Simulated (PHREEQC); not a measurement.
Part of a PHREEQC output (ion-association model, wateq4f.dat) (species under 1e-09 mol/kgw left out):

```
Initial solution 1.

-----------------------------Solution composition------------------------------

	Elements           Molality       Moles

	Cl                2.000e-01   2.000e-01
	Fe(2)             5.700e-05   5.700e-05
	Mg                6.700e-05   6.700e-05
	S(6)              1.240e-04   1.240e-04

----------------------------Description of solution----------------------------

                                       pH  =   0.797      Charge balance
                                       pe  =   4.000
                        Activity of water  =   0.993
                 Ionic strength (mol/kgw)  =   2.003e-01
                       Mass of water (kg)  =   1.000e+00
                 Total alkalinity (eq/kg)  =  -2.000e-01
                       Temperature (°C)  =  25.00
                  Electrical balance (eq)  =   1.336e-17
 Percent error, 100*(Cat-|An|)/(Cat+|An|)  =   0.00
                               Iterations  =   9
                                  Total H  = 1.112124e+02
                                  Total O  = 5.550671e+01

----------------------------Distribution of species----------------------------

                                               Log       Log       Log    mole V
   Species          Molality    Activity  Molality  Activity     Gamma  cm³/mol

   H+              1.999e-01   1.594e-01    -0.699    -0.797    -0.098      0.00
   H2O             5.551e+01   9.932e-01     1.744    -0.003     0.000     18.07
Cl            2.000e-01
   Cl-             2.000e-01   1.423e-01    -0.699    -0.847    -0.148     (0)
   FeCl+           4.562e-06   3.369e-06    -5.341    -5.472    -0.132     (0)
Fe(2)         5.700e-05
   Fe+2            5.240e-05   1.715e-05    -4.281    -4.766    -0.485     (0)
   FeCl+           4.562e-06   3.369e-06    -5.341    -5.472    -0.132     (0)
   FeHSO4+         2.149e-08   1.604e-08    -7.668    -7.795    -0.127     (0)
   FeSO4           1.462e-08   1.531e-08    -7.835    -7.815     0.020     (0)
Mg            6.700e-05
   Mg+2            6.697e-05   2.297e-05    -4.174    -4.639    -0.465     (0)
   MgSO4           2.581e-08   2.703e-08    -7.588    -7.568     0.020     (0)
S(6)          1.240e-04
   HSO4-           1.068e-04   7.781e-05    -3.972    -4.109    -0.137     (0)
   SO4-2           1.718e-05   5.020e-06    -4.765    -5.299    -0.534     (0)
   MgSO4           2.581e-08   2.703e-08    -7.588    -7.568     0.020     (0)
   FeHSO4+         2.149e-08   1.604e-08    -7.668    -7.795    -0.127     (0)
   FeSO4           1.462e-08   1.531e-08    -7.835    -7.815     0.020     (0)

------------------------------Saturation indices-------------------------------

  Phase               SI** log IAP   log K(298 K,   1 atm)

  Brucite         -19.89     -3.05   16.84  Mg(OH)2
  Epsomite         -7.82     -9.96   -2.14  MgSO4:7H2O
  H2(g)            -9.59    -12.74   -3.15  H2
  H2O(g)           -1.51     -0.00    1.51  H2O
  Melanterite      -7.88    -10.09   -2.21  FeSO4:7H2O
  O2(g)           -64.00    -66.90   -2.89  O2

**For a gas, SI = log10(fugacity). Fugacity = pressure * phi / 1 atm.
  For ideal gases, phi = 1.
```

**Question.** What share of the S does its main species hold, and what mean charge does dissolved S carry?

**Answer.** HSO4- holds 86 % of the S; over all its species the charge per S is -1.14.

Precipitation was switched off in this run. Rows of some solids may be left out of the saturation table. The pe isn't typed and stays at its default of 4, so the indices of metals, sulfur and redox gases mean little.
